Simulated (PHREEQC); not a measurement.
**Metal-bearing waste water: an equilibrium model**

Solution (85 °C): 0.065 mol ZnSO4 and 7.7e-05 mol CuCl2 per kg of water. Closed to the air; pH follows from the charge balance.

Model: ion-association model, wateq4f.dat, run in PHREEQC.

Problem. Give the saturation index SI = log(IAP/K) of Zincite(c) (ZnO), Atacamite (Cu2(OH)3Cl), before anything precipitates. Which could form?

Solution. Zincite(c) -0.47; Atacamite -3.83. All of them are undersaturated. (pH 4.98.)

At this temperature some constants are extrapolated from 25 °C, and those without enthalpy data are left unchanged.

A positive SI says that a solid can form, not how fast.
